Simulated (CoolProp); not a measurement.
A single-stage vapour-compression cycle with the fluid: evaporating at 310.15 K (dew point), condensing at 353.15 K (bubble point), superheat 5 K, subcooling 8 K, compressor efficiency 0.8, no pressure losses. The same conditions are run with several fluids, on thermodynamics alone (safety and materials aside).

Model: reference Helmholtz-energy equation of state of each fluid (cyclopentane: Gedanitz 2015; R1234ze(E): Thol 2016; R245ca: Zhou 2016; n-perfluoropentane: Gao 2022; R21: Platzer 1990; acetone: Lemmon 2006), in CoolProp. The equations of Platzer and Polt are older, rougher fits.

Rank cyclopentane, R1234ze(E), R245ca, n-perfluoropentane, R21, acetone by cooling COP, highest first.

acetone (5.32), cyclopentane (5.29), R21 (5.17), R245ca (5.01), R1234ze(E) (4.48), n-perfluoropentane (4.34)

```csv
fluid,pressure ratio,discharge temperature (K),refrigerating effect (kJ/kg),volumetric capacity (kJ/m³)
cyclopentane,3.79,364.5,336,613
R1234ze(E),2.84,360.2,110,3980
R245ca,3.66,353.6,152,1280
n-perfluoropentane,3.58,353.2,53.7,841
R21,3.18,381.3,188,2130
acetone,4.28,378.9,451,520
```

The compression ends wet for: n-perfluoropentane.
